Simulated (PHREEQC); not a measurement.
0.58 g of hydrous ferric oxide (600 m²/g; 0.2 weak and 0.005 strong sites per Fe, Dzombak-Morel constants, diffuse double layer) in 1 kg of water with 0.05 mol/kgw of an inert sodium salt and 0.00039 mol/kgw BaCl2 and 5.9e-06 mol/kgw CuCl2, at 25 °C; the pH is set by adding NaOH or the inert anion's acid. O2 is buffered at 0.21 atm. No CO2 enters from the air. Precipitation was switched off in this run.

All values are PHREEQC results (ion-association model, wateq4f.dat), not measurements.

```tsv
pH	Ba sorbed (%)	Cu sorbed (%)	surface charge σ (C/m²)	surface potential ψ (mV)
3	0.0	0.1	0.358	168
3.75	0.0	2.0	0.318	163
4.5	0.0	31.9	0.240	149
4.88	0.0	67.9	0.196	138
5.62	0.0	97.5	0.121	114
6.38	0.4	99.9	0.065	84
7.12	3.0	100.0	0.031	52
7.5	5.5	100.0	0.019	34
8.25	8.5	99.9	-0.001	-2
9	17.7	99.9	-0.021	-37
```

The database's constant for dissolved Cu(OH)2 is higher than later reviews accept. The oxide is taken as insoluble; below pH 4 it would dissolve.
